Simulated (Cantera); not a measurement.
Input: 1 mol CHF3, 0.071 mol H2, at 0.133 bar.

Cantera equilibrium calculation (NASA polynomials, part measured and part estimated; ideal gas, pure solids and liquids). Candidate condensed phases: C, C6H6, C7H8, C8H18; 95 gas species. Gases not in the tables: C2F6 and larger saturated fluorocarbons. Kinetics and transport are ignored. All values below are at 2300 K.

Base state: HF 0.647, CF4 0.190, CF2 0.114, F 0.0407, CF3 0.00801, CF 0.000678, CHF3 1.56e-5, H 1.33e-5 (mole fractions); condensed: C(graphite).

Problem. What changes in the equilibrium state with this change: CHF3 replaced by CH3F?

Solution. 
| species | before | after |
|---|---|---|
| H2 | 2.50e-7 | 0.501 |
| HF | 0.647 | 0.478 |
| H | 1.33e-5 | 0.0188 |
| CF4 | 0.190 | <1e-9 |
| CF2 | 0.114 | 3.12e-8 |
| F | 0.0407 | 2.13e-5 |
| CF3 | 0.00801 | <1e-9 |
| C2H2 (acetylene) | 1.08e-9 | 0.00216 |
| C(graphite), mol | 0.448 | 0.991 |

Problem. What changes in the equilibrium state with this change: H2 from 0.071 to 5.4 mol?

Solution. 
| species | before | after |
|---|---|---|
| H2 | 2.50e-7 | 0.576 |
| HF | 0.647 | 0.401 |
| H | 1.33e-5 | 0.0201 |
| CF4 | 0.190 | <1e-9 |
| CF2 | 0.114 | 1.91e-8 |
| F | 0.0407 | 1.66e-5 |
| CF3 | 0.00801 | <1e-9 |
| C2H2 (acetylene) | 1.08e-9 | 0.00249 |
| C(graphite), mol | 0.448 | 0.962 |
